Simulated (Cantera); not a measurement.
What does this Cantera script print?

```python
import numpy as np
import cantera as ct

gas_names = """
    N H2O NH3
""".split()
cond_names = """
    NbO(s) NbO(L) Nb2O5(s) Nb2O5(L)
""".split()


# ... load() reads the species with a 1 bar reference pressure and builds the phases ...
species = {s.name: s for s in load("nasa_gas.yaml", gas_names) + load("nasa_condensed.yaml", cond_names)}
# Each term lists the table entries of one substance; the one whose range holds T is used.
reactions = {
    '2 N(g) + 3 H2O(g) + 2 NbO = 2 NH3(g) + Nb2O5':
        [(-2, ['N']), (-3, ['H2O']), (-2, ['NbO(s)', 'NbO(L)']), (2, ['NH3']), (1, ['Nb2O5(s)', 'Nb2O5(L)'])],
}


def pick(names, T):
    return next(species[n] for n in names if species[n].thermo.min_temp <= T <= species[n].thermo.max_temp)


results = []
for label, terms in reactions.items():
    print(label)
    print("     T/K   dH/kJ  dS/(J/K)   dG/kJ   log10 K")
    for T in [300, 2023, 2048, 2073, 2098, 2123]:
        used = [(nu, pick(names, T)) for nu, names in terms]
        dH = sum(nu * s.thermo.h(T) for nu, s in used) / 1e6
        dS = sum(nu * s.thermo.s(T) for nu, s in used) / 1e3
        dG = dH - T * dS / 1e3
        logK = -dG * 1e6 / (ct.gas_constant * T * np.log(10))
        results.append((label, T, dH, dS, dG, logK, [s.name for _, s in used]))
        print(f"{T:8g} {dH:8.1f} {dS:8.1f} {dG:8.1f} {logK:8.2f}")
```

Output:

```
2 N(g) + 3 H2O(g) + 2 NbO = 2 NH3(g) + Nb2O5
     T/K   dH/kJ  dS/(J/K)   dG/kJ   log10 K
     300  -1372.0   -442.4  -1239.3   215.78
    2023  -1232.9   -362.7   -499.2    12.89
    2048  -1231.2   -361.8   -490.1    12.50
    2073  -1229.5   -361.0   -481.1    12.12
    2098  -1227.8   -360.2   -472.1    11.75
    2123  -1226.1   -359.4   -463.1    11.39
```

Cantera with NASA thermochemical tables; ideal gases at 1 bar, condensed phases pure. NbO: taken at fixed stoichiometry. Condensed species are held in their standard states even where they would react or evaporate.
